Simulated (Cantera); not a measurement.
A closed system holds: 1 mol Si, 6.1 mol CO2, 260 mol N2.

These are equilibrium values from Cantera (NASA tables, ideal gas, pure condensed phases), not measurements of a reactor. Candidate condensed phases: C, Si, SiC, SiO2, Si2N2O, Si3N4; 34 gas species. The tables hold silica as quartz up to 1696 K and as liquid above; real silica turns to tridymite and cristobalite and melts near 1996 K. Equilibrium is a limit: real reactors are often held back by kinetics, nucleation or transport.

What condenses at these points (T in °C, P in Pa): (450, 3000000); (850, 82000); (800, 370); (750, 13000); (450, 500000)?


| T (°C) | P in Pa | condensed phases | Si condensed (%) |
|---|---|---|---|
| 450 | 3000000 | C + SiO2 | 100.0 |
| 850 | 82000 | SiO2 | 100.0 |
| 800 | 370 | SiO2 | 100.0 |
| 750 | 13000 | SiO2 | 100.0 |
| 450 | 500000 | C + SiO2 | 100.0 |
